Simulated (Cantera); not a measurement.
A closed system holds: 1 mol C2H5OH, 4 mol H2O, 11 mol N2, at 2198 K and 10.0 mbar.

Cantera equilibrium calculation (NASA polynomials, part measured and part estimated; ideal gas, pure solids and liquids). The numbers say what is thermodynamically allowed, not how fast it happens.

```json
[
 {"species": "N2", "before": "0.542", "after": "0.495"},
 {"species": "H2O", "before": "0.134", "after": "0.201"},
 {"species": "H2", "before": "0.198", "after": "0.186"},
 {"species": "CO", "before": "0.0874", "after": "0.0747"},
 {"species": "CO2", "before": "0.0112", "after": "0.0153"},
 {"species": "H", "before": "0.0248", "after": "0.0240"},
 {"species": "O2", "before": "5.82e-5", "after": "0.000148"},
 {"species": "O", "before": "0.000204", "after": "0.000325"},
 {"species": "OH", "before": "0.00233", "after": "0.00361"},
 {"species": "NO", "before": "0.000174", "after": "0.000264"}
]
```
Gas species are given as mole fractions.

Problem. What was changed between the two runs?
A) temperature from 2198 K to 700 K
B) temperature from 2198 K to 1148.15 K
C) temperature from 2198 K to 1300 K
D) H2O from 4 to 5.9 mol

Solution. D, H2O from 4 to 5.9 mol
